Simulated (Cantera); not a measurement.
An adiabatic, constant-volume homogeneous reactor starts with 4.64 % C2H4, 16.8 % O2, 78.6 % N2, equivalence ratio 0.83, at 1000 K and 1.01 bar.

Detailed kinetics in Cantera: GRI-Mech 3.0 (53 species, 325 reactions). GRI-Mech 3.0 was tuned for natural gas; its chemistry of ethylene as a main component is partial and can be far from experiment.

### Question
Predict: time of steepest temperature rise; temperature at 3.00 s; equilibrium temperature; x(O2) at 3.00 s; x(HO2) at 3.00 s; x(H) at 3.00 s; x(N2O) at 3.00 s.

### Answer
```
Property                                                             Value
---------------------------------  ---------------------------------------
time of steepest temperature rise                                  0.257 s
temperature at 3.00 s                                               2663 K
equilibrium temperature                                             2663 K
x(O2) at 3.00 s                      0.0303 (gas-phase equilibrium 0.0303)
x(HO2) at 3.00 s                   5.81e-6 (gas-phase equilibrium 5.81e-6)
x(H) at 3.00 s                     0.00179 (gas-phase equilibrium 0.00179)
x(N2O) at 3.00 s                   1.03e-6 (gas-phase equilibrium 1.03e-6)
```
